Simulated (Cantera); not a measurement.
Roasting and sulfation: Fe₂O₃ + SO₂ + CO₂

Charge: 1 mol Fe₂O₃, 0.28 mol SO₂, a varied amount of CO₂, held at 0.250 bar.

Equilibrium computed with Cantera from the NASA thermochemical tables; the gas is ideal and each condensed phase is pure. Candidate condensed phases: C, Fe, Fe(CO)₅, FeO, FeS, FeSO₄, FeS₂, Fe₂O₃, Fe₂(SO₄)₃, Fe₃O₄, S; 25 gas species. Mutual solubility and eutectic melting of coexisting phases are not modelled. Rates play no part.

Q: Map the stable condensed phases over T = 1325, 1350, 1375, 1400, 1425, 1450, 1475, 1500, 1525, 1550, 1575, 1600, 1625 K and n(CO₂) in mol = 0.29, 0.39, 0.52, 0.7, 0.93, 1.2, 1.7, 2.2, 3, 4, 5.3.

A: 
```
T in K \ n(CO₂) in mol
         0.29 0.39 0.52  0.7 0.93  1.2  1.7  2.2    3    4  5.3
   1625     A    A    A    A    A    A    A    A    A    A    A
   1600     B    A    A    A    A    A    A    A    A    A    A
   1575     B    B    B    B    A    A    A    A    A    A    A
   1550     B    B    B    B    B    B    B    A    A    A    A
   1525     B    B    B    B    B    B    B    B    B    A    A
   1500     B    B    B    B    B    B    B    B    B    B    B
   1475     B    B    B    B    B    B    B    B    B    B    B
   1450     B    B    B    B    B    B    B    B    B    B    B
   1425     B    B    B    B    B    B    B    B    B    B    B
   1400     B    B    B    B    B    B    B    B    B    B    B
   1375     B    B    B    B    B    B    B    B    B    B    B
   1350     B    B    B    B    B    B    B    B    B    B    B
   1325     B    B    B    B    B    B    B    B    B    B    B
```
A: Fe₃O₄; B: Fe₂O₃ + Fe₃O₄.
